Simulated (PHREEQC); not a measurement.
PHREEQC input (ion-association model, phreeqc.dat):

```
SOLUTION 1
  temp 90
  units mmol/kgw
  pH 7 charge
  F 3.8
  K 3.8
END
```

Output (species under 1e-10 mol/kgw left out):

```
Initial solution 1.

-----------------------------Solution composition------------------------------

	Elements           Molality       Moles

	F                 3.800e-03   3.800e-03
	K                 3.800e-03   3.800e-03

----------------------------Description of solution----------------------------

                                       pH  =   6.844      Charge balance
                                       pe  =   4.000
    Specific Conductance (µS/cm,  90°C)  = 1313
                        Density (g/cm³)  =   0.96549
                               Volume (L)  =   1.03597
                        Activity of water  =   1.000
                 Ionic strength (mol/kgw)  =   3.800e-03
                       Mass of water (kg)  =   1.000e+00
                 Total alkalinity (eq/kg)  =   3.203e-15
                       Temperature (°C)  =  90.00
                  Electrical balance (eq)  =  -5.926e-14
 Percent error, 100*(Cat-|An|)/(Cat+|An|)  =  -0.00
                               Iterations  =   3
                                  Total H  = 1.110124e+02
                                  Total O  = 5.550622e+01

----------------------------Distribution of species----------------------------

                                               Log       Log       Log    mole V
   Species          Molality    Activity  Molality  Activity     Gamma  cm³/mol

   OH-             2.966e-06   2.746e-06    -5.528    -5.561    -0.034     -5.15
   H+              1.538e-07   1.434e-07    -6.813    -6.844    -0.030      0.00
   H2O             5.551e+01   9.999e-01     1.744    -0.000     0.000     18.66
F             3.800e-03
   F-              3.797e-03   3.514e-03    -2.421    -2.454    -0.034     -3.25
   HF              2.769e-06   2.772e-06    -5.558    -5.557     0.000     14.03
   HF2-            4.350e-08   4.028e-08    -7.362    -7.395    -0.033     22.00
K             3.800e-03
   K+              3.800e-03   3.518e-03    -2.420    -2.454    -0.034     10.04

------------------------------Saturation indices-------------------------------

  Phase               SI** log IAP   log K(363 K,   1 atm)

  H2(g)           -21.95    -25.07   -3.12  H2
  H2O(g)           -0.16     -0.00    0.16  H2O
  O2(g)           -21.91    -25.02   -3.11  O2

**For a gas, SI = log10(fugacity). Fugacity = pressure * phi / 1 atm.
  For ideal gases, phi = 1.
```

Precipitation was switched off in this run. Complexes and solids missing from the database can't appear. Away from 25 °C the constants follow the database's enthalpies or fits; those with neither stay at their 25 °C values. Rows of some solids may be left out of the saturation table. The pe isn't typed and stays at its default of 4, so the indices of metals, sulfur and redox gases mean little. Solids whose constants lack an enthalpy keep their 25 °C log K in the table.
